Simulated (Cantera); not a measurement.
**Dilute partial oxidation**

An isothermal, constant-pressure homogeneous reactor starts with 0.555 % C₂H₆, 2.05 % O₂, 97.4 % N₂, equivalence ratio 0.95, at 1298 K and 9.87 atm.

Computed with Cantera and GRI-Mech 3.0 (53 species, 325 reactions). The temperature is held fixed by assumption; the heat of reaction is taken as removed at once.

| t (s) | x C₂H₆ | x O₂ | x H₂O | x HCN | x CH₄ | x NO₂ |
|---|---|---|---|---|---|---|
| 6.00e-6 | 0.00555 | 0.0205 | 2.63e-8 | <1e-12 | 6.16e-8 | <1e-12 |
| 2.44e-5 | 0.00554 | 0.0205 | 9.64e-7 | <1e-12 | 9.04e-7 | <1e-12 |
| 9.91e-5 | 0.00537 | 0.0204 | 7.12e-5 | <1e-12 | 6.52e-6 | <1e-12 |
| 0.000403 | 0.000212 | 0.0139 | 0.00710 | 2.41e-9 | 0.000387 | 1.46e-10 |
| 0.00164 | 5.66e-11 | 0.00395 | 0.0164 | 8.81e-9 | 1.25e-6 | 1.35e-9 |
| 0.00665 | <1e-12 | 0.00149 | 0.0165 | 1.66e-9 | <1e-12 | 4.05e-9 |
| 0.0270 | <1e-12 | 0.00105 | 0.0166 | 7.27e-10 | <1e-12 | 9.91e-9 |
| 0.110 | <1e-12 | 0.00102 | 0.0166 | 3.24e-10 | <1e-12 | 2.38e-9 |
| 0.447 | <1e-12 | 0.00102 | 0.0166 | 9.12e-11 | <1e-12 | 4.99e-10 |
| 1.82 | <1e-12 | 0.00102 | 0.0166 | 4.47e-12 | <1e-12 | 4.43e-10 |
| 7.38 | <1e-12 | 0.00102 | 0.0166 | 1.08e-12 | <1e-12 | 4.44e-10 |
| 30.0 | <1e-12 | 0.00102 | 0.0166 | <1e-12 | <1e-12 | 4.45e-10 |
x: mole fraction; the columns are a selection and need not sum to one.

Equilibrium at this temperature and pressure: C₂H₆ <1e-12, O₂ 0.00100, H₂O 0.0166, HCN <1e-12, CH₄ <1e-12, NO₂ 7.19e-8 (gas phase only).
